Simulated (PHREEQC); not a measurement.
Part of a PHREEQC output (ion-association model, phreeqc.dat) (species under 1e-09 mol/kgw left out):

```
Initial solution 1.

-----------------------------Solution composition------------------------------

	Elements           Molality       Moles

	Na                2.400e-02   2.400e-02
	S(6)              1.252e-01   1.252e-01
	Zn                5.200e-03   5.200e-03

----------------------------Description of solution----------------------------

                                       pH  =   1.018      Charge balance
                                       pe  =   4.000
    Specific Conductance (µS/cm,  25°C)  = 40896
                        Density (g/cm³)  =   1.00585
                               Volume (L)  =   1.00724
                        Activity of water  =   0.995
                 Ionic strength (mol/kgw)  =   1.779e-01
                       Mass of water (kg)  =   1.000e+00
                 Total alkalinity (eq/kg)  =  -2.160e-01
                       Temperature (°C)  =  25.00
                  Electrical balance (eq)  =   9.970e-16
 Percent error, 100*(Cat-|An|)/(Cat+|An|)  =   0.00
                               Iterations  =  11
                                  Total H  = 1.112284e+02
                                  Total O  = 5.600702e+01

----------------------------Distribution of species----------------------------

                                               Log       Log       Log    mole V
   Species          Molality    Activity  Molality  Activity     Gamma  cm³/mol

   H+              1.196e-01   9.592e-02    -0.922    -1.018    -0.096      0.00
   H2O             5.551e+01   9.954e-01     1.744    -0.002     0.000     18.07
Na            2.400e-02
   Na+             2.310e-02   1.741e-02    -1.636    -1.759    -0.123     -0.96
   NaSO4-          9.001e-04   6.780e-04    -3.046    -3.169    -0.123     17.31
S(6)          1.252e-01
   HSO4-           9.643e-02   7.246e-02    -1.016    -1.140    -0.124     40.63
   SO4-2           2.546e-02   7.771e-03    -1.594    -2.110    -0.515     15.99
   ZnSO4           1.705e-03   1.776e-03    -2.768    -2.751     0.018     21.71
   NaSO4-          9.001e-04   6.780e-04    -3.046    -3.169    -0.123     17.31
   Zn(SO4)2-2      3.518e-04   1.122e-04    -3.454    -3.950    -0.496    -10.35
Zn            5.200e-03
   Zn+2            3.143e-03   9.751e-04    -2.503    -3.011    -0.508    -24.52
   ZnSO4           1.705e-03   1.776e-03    -2.768    -2.751     0.018     21.71
   Zn(SO4)2-2      3.518e-04   1.122e-04    -3.454    -3.950    -0.496    -10.35

------------------------------Saturation indices-------------------------------

  Phase               SI** log IAP   log K(298 K,   1 atm)

  H2(g)           -10.09    -13.19   -3.10  H2
  H2O(g)           -1.50     -0.00    1.50  H2O
  O2(g)           -63.12    -66.01   -2.89  O2
  Zn(OH)2(e)      -12.48     -0.98   11.50  Zn(OH)2

**For a gas, SI = log10(fugacity). Fugacity = pressure * phi / 1 atm.
  For ideal gases, phi = 1.
```

Problem. What share of the Zn does its main species hold, and what mean charge does dissolved Zn carry?

Solution. Zn+2 holds 60 % of the Zn; over all its species the charge per Zn is 1.07.

This is a speciation only: nothing precipitates in the calculation. Species that the database lacks are ignored. Rows of some solids may be left out of the saturation table. The pe isn't typed and stays at its default of 4, so the indices of metals, sulfur and redox gases mean little.
